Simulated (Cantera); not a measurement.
An adiabatic, constant-volume homogeneous reactor starts with C₂H₄ : O₂ : N₂ = 1 : 1.3 : 4.9 (molar parts), equivalence ratio 2.3, at 1500 K and 1.00 bar.

Computed with Cantera and GRI-Mech 3.0 (53 species, 325 reactions). GRI-Mech 3.0 was tuned for natural gas; its chemistry of ethylene as a main component is partial and can be far from experiment. Above 3000 K some thermodynamic fits are extrapolated.

One state of this run: T (K) = 2925; P (bar) = 2.45; x C₂H₄ = <1e-12; x O₂ = 5.75e-5; x C₂H₆ = <1e-12; x CH₃ = 2.15e-10; x HO₂ = 7.05e-8; x HCN = 8.93e-7; x C₂H = <1e-12. x: mole fraction; the columns are a selection and need not sum to one.

Task: Which value of t (s) does it belong to?
A. 0.000143
B. 0.0421
C. 3.44e-5
D. 8.29e-6

Result: B, 0.0421
